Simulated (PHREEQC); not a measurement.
Part of a PHREEQC output (ion-association model, wateq4f.dat) (species under 1e-09 mol/kgw left out):

```
Initial solution 1.

-----------------------------Solution composition------------------------------

	Elements           Molality       Moles

	C(4)              1.226e-04   1.226e-04  Equilibrium with CO2(g)
	Cl                2.200e-01   2.200e-01
	Mn(2)             2.400e-03   2.400e-03
	Na                1.900e-04   1.900e-04
	Ni                1.100e-01   1.100e-01
	S(6)              2.400e-03   2.400e-03

----------------------------Description of solution----------------------------

                                       pH  =   6.120      Charge balance
                                       pe  =   4.000
                        Activity of water  =   0.995
                 Ionic strength (mol/kgw)  =   2.959e-01
                       Mass of water (kg)  =   1.000e+00
                 Total alkalinity (eq/kg)  =   1.900e-04
                       Total CO2 (mol/kg)  =   1.226e-04
                       Temperature (°C)  =  25.00
                  Electrical balance (eq)  =  -7.115e-13
 Percent error, 100*(Cat-|An|)/(Cat+|An|)  =  -0.00
                               Iterations  =  11
                                  Total H  = 1.110125e+02
                                  Total O  = 5.551618e+01

----------------------------Distribution of species----------------------------

                                               Log       Log       Log    mole V
   Species          Molality    Activity  Molality  Activity     Gamma  cm³/mol

   H+              9.684e-07   7.580e-07    -6.014    -6.120    -0.106      0.00
   OH-             1.946e-08   1.314e-08    -7.711    -7.882    -0.171     (0)
   H2O             5.551e+01   9.947e-01     1.744    -0.002     0.000     18.07
C(4)          1.226e-04
   NiCO3           7.182e-05   7.689e-05    -4.144    -4.114     0.030     (0)
   NiHCO3+         3.154e-05   2.314e-05    -4.501    -4.636    -0.134     (0)
   CO2             1.006e-05   1.077e-05    -4.998    -4.968     0.030     (0)
   HCO3-           8.697e-06   6.283e-06    -5.061    -5.202    -0.141     (0)
   MnHCO3+         4.396e-07   3.137e-07    -6.357    -6.503    -0.147     (0)
   MnCO3           1.616e-08   1.730e-08    -7.792    -7.762     0.030     (0)
   CO3-2           1.427e-09   3.887e-10    -8.846    -9.410    -0.565     (0)
Cl            2.200e-01
   Cl-             1.988e-01   1.356e-01    -0.702    -0.868    -0.166     (0)
   NiCl+           1.238e-02   9.086e-03    -1.907    -2.042    -0.134     (0)
   NiCl2           4.177e-03   4.472e-03    -2.379    -2.349     0.030     (0)
   MnCl+           4.336e-04   3.094e-04    -3.363    -3.509    -0.147     (0)
   MnCl2           1.710e-05   1.831e-05    -4.767    -4.737     0.030     (0)
   MnCl3-          9.579e-07   6.836e-07    -6.019    -6.165    -0.147     (0)
Mn(2)         2.400e-03
   Mn+2            1.923e-03   5.602e-04    -2.716    -3.252    -0.536     (0)
   MnCl+           4.336e-04   3.094e-04    -3.363    -3.509    -0.147     (0)
   MnSO4           2.505e-05   2.681e-05    -4.601    -4.572     0.030     (0)
   MnCl2           1.710e-05   1.831e-05    -4.767    -4.737     0.030     (0)
   MnCl3-          9.579e-07   6.836e-07    -6.019    -6.165    -0.147     (0)
   MnHCO3+         4.396e-07   3.137e-07    -6.357    -6.503    -0.147     (0)
   MnOH+           2.648e-08   1.890e-08    -7.577    -7.724    -0.147     (0)
   MnCO3           1.616e-08   1.730e-08    -7.792    -7.762     0.030     (0)
Na            1.900e-04
   Na+             1.897e-04   1.376e-04    -3.722    -3.861    -0.140     (0)
   NaSO4-          2.569e-07   1.856e-07    -6.590    -6.731    -0.141     (0)
Ni            1.100e-01
   Ni+2            9.202e-02   2.668e-02    -1.036    -1.574    -0.538     (0)
   NiCl+           1.238e-02   9.086e-03    -1.907    -2.042    -0.134     (0)
   NiCl2           4.177e-03   4.472e-03    -2.379    -2.349     0.030     (0)
   NiSO4           1.308e-03   1.400e-03    -2.883    -2.854     0.030     (0)
   NiCO3           7.182e-05   7.689e-05    -4.144    -4.114     0.030     (0)
   NiHCO3+         3.154e-05   2.314e-05    -4.501    -4.636    -0.134     (0)
   NiOH+           6.586e-06   4.833e-06    -5.181    -5.316    -0.134     (0)
   Ni(SO4)2-2      6.980e-08   2.024e-08    -7.156    -7.694    -0.538     (0)
   Ni(OH)2         4.291e-09   4.594e-09    -8.367    -8.338     0.030     (0)
S(6)          2.400e-03
   NiSO4           1.308e-03   1.400e-03    -2.883    -2.854     0.030     (0)
   SO4-2           1.066e-03   2.691e-04    -2.972    -3.570    -0.598     (0)
   MnSO4           2.505e-05   2.681e-05    -4.601    -4.572     0.030     (0)
   NaSO4-          2.569e-07   1.856e-07    -6.590    -6.731    -0.141     (0)
   Ni(SO4)2-2      6.980e-08   2.024e-08    -7.156    -7.694    -0.538     (0)
   HSO4-           2.827e-08   1.984e-08    -7.549    -7.703    -0.154     (0)

------------------------------Saturation indices-------------------------------

  Phase               SI** log IAP   log K(298 K,   1 atm)

  Birnessite      -14.38     29.22   43.60  MnO2
  Bunsenite        -1.79     10.66   12.45  NiO
  CO2(g)           -3.50     -4.97   -1.47  CO2
  H2(g)           -20.24    -23.39   -3.15  H2
  H2O(g)           -1.51     -0.00    1.51  H2O
  Halite           -6.31     -4.73    1.58  NaCl
  Hausmannite     -13.83     47.20   61.03  Mn3O4
  Manganite        -6.24     19.10   25.34  MnOOH
  Mirabilite      -10.20    -11.32   -1.11  Na2SO4:10H2O
  MnCl2:4H2O       -7.71     -5.00    2.71  MnCl2:4H2O
  MnSO4            -9.49     -6.82    2.67  MnSO4
  Morenosite       -2.80     -5.16   -2.36  NiSO4:7H2O
  Nahcolite        -8.52     -9.06   -0.55  NaHCO3
  Natron          -15.85    -17.16   -1.31  Na2CO3:10H2O
  Ni(OH)2          -0.14     10.66   10.80  Ni(OH)2
  Ni4(OH)6SO4      -5.16     26.84   32.00  Ni4(OH)6SO4
  Nsutite         -13.34     29.22   42.56  MnO2
  O2(g)           -42.71    -45.60   -2.89  O2
  Pyrochroite      -6.22      8.98   15.20  Mn(OH)2
  Pyrolusite      -12.16     29.22   41.38  MnO2
  Retgersite       -3.12     -5.16   -2.04  NiSO4:6H2O
  Rhodochrosite    -1.53    -12.66  -11.13  MnCO3
  Rhodochrosite(d)  -2.27    -12.66  -10.39  MnCO3
  Thenardite      -11.11    -11.29   -0.18  Na2SO4
  Thermonatrite   -17.26    -17.14    0.12  Na2CO3:H2O
  Trona           -25.41    -26.20   -0.80  NaHCO3:Na2CO3:2H2O

**For a gas, SI = log10(fugacity). Fugacity = pressure * phi / 1 atm.
  For ideal gases, phi = 1.
```

**Question.** What share of the Mn does its main species hold, and what mean charge does dissolved Mn carry?

**Answer.** Mn+2 holds 80 % of the Mn; over all its species the charge per Mn is 1.78.

Precipitation was switched off in this run. Rows of some solids may be left out of the saturation table. The pe isn't typed and stays at its default of 4, so the indices of metals, sulfur and redox gases mean little.
